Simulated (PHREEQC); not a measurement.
A solution holds 0.001 mol/kgw NaAsO2 and 0.001 mol/kgw NaOH, at 90 °C. Closed to the air; pH follows from the charge balance.

The numbers come from PHREEQC with the ion-association model, wateq4f.dat.

Precipitation was switched off in this run.

What pH does the model give?

pH 9.43.

In which forms is As present?

H2AsO3- 94 %, H3AsO3 6.3 % of the As.

Complexes and solids missing from the database can't appear. Constants without temperature data keep their 25 °C values here.
